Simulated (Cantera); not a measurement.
Reactions in the system H-Hg-O

Standard-state values (1 bar) from the NASA 1993 polynomials, evaluated with Cantera. Values are per mole of reaction as written; species without (g) are pure solids or liquids, kept so even where they would boil at 1 bar.

H(g) + HgO ⇌ Hg(g) + OH(g)

```tsv
T (K)	ΔH° (kJ)	ΔS° (J/K)	ΔG° (kJ)	log10 K
800	-37.8	152.5	-159.8	10.44
825	-38.5	151.7	-163.6	10.36
850	-39.2	150.8	-167.4	10.29
875	-39.9	150.0	-171.2	10.22
900	-40.6	149.2	-174.9	10.15
925	-41.3	148.4	-178.6	10.09
950	-42.1	147.7	-182.3	10.03
```
